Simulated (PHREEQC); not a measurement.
Predominance of As at 25 °C: total As 0.0002 mol/kgw, C(4) 0.0036, in an inert sodium salt; pH is set by adding NaOH or an inert acid, and the ionic strength runs from 0.012 to 0.15 mol/kgw over the map. No CO2 enters from the air. The second axis is pe, inside the stability field of water, with full redox equilibrium; C(-4) is shut off. The run lets Arsenolite, As_native precipitate or redissolve, and no other solid.  Each point names the form that holds most of the As.

All values are PHREEQC results (ion-association model, wateq4f.dat), not measurements.

Q: At pe = 3.5, how does the predominant form change with pH (grid from 1 to 13, step 1)?

A: H3AsO3 (aq) at pH 1 to 4; H2AsO4- at pH 5 to 7; HAsO4-2 at pH 8 to 11; AsO4-3 at pH 12 to 13.

Q: At pe = 17, how does the predominant form change with pH (grid from 1 to 3, step 1)?

A: H3AsO4 (aq) at pH 1 to 2; H2AsO4- at pH 3.

Phases and species missing from the database can't appear, and slow reactions may keep a real system off this map.
